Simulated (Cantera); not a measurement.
A perfectly stirred reactor is fed with C₂H₄ : O₂ : N₂ = 1 : 6.12 : 23 (molar parts), at 5.00 bar; it is adiabatic with a 575 K inlet, and is followed from long to short residence time, starting on the burning branch (τ in s: 0.22, 0.075, 0.025, 0.0086, 0.0029, 0.00099, 0.00034, 0.00011, 3.9e-05).

Computed with Cantera and GRI-Mech 3.0 (53 species, 325 reactions). GRI-Mech 3.0 was tuned for natural gas; its chemistry of ethylene as a main component is partial and can be far from experiment.

x: mole fraction; the columns are a selection and need not sum to one.

```csv
τ (s),T (K),x C₂H₄,x O₂,x H₂O,x C₂H₆,x H₂O₂,x CH₂CO,x NO
0.22,1802,1.60e-6,0.103,0.0662,<1e-12,?,8.37e-7,3.59e-5
0.075,1801,3.64e-6,0.104,0.0661,2.08e-12,?,2.04e-6,2.25e-5
0.025,1798,7.71e-6,0.104,0.0660,1.10e-11,?,4.69e-6,1.77e-5
0.0086,1794,1.51e-5,0.104,0.0658,4.84e-11,?,9.98e-6,1.59e-5
0.0029,1784,2.90e-5,0.104,0.0655,1.97e-10,?,2.07e-5,1.38e-5
0.00099,1766,5.52e-5,0.105,0.0650,7.55e-10,?,4.15e-5,1.05e-5
0.00034,1732,0.000109,0.106,0.0643,3.18e-9,?,8.20e-5,6.91e-6
0.00011,1658,0.000269,0.110,0.0629,2.46e-8,?,0.000181,3.54e-6
3.9e-5,575,0.0332,0.203,<1e-12,<1e-12,<1e-12,<1e-12,<1e-12
```

### Question
Complete the blanks.

### Answer

- 0.22, x H₂O₂: 5.71e-8
- 0.075, x H₂O₂: 7.69e-8
- 0.025, x H₂O₂: 1.16e-7
- 0.0086, x H₂O₂: 1.81e-7
- 0.0029, x H₂O₂: 2.86e-7
- 0.00099, x H₂O₂: 4.49e-7
- 0.00034, x H₂O₂: 7.11e-7
- 0.00011, x H₂O₂: 1.28e-6
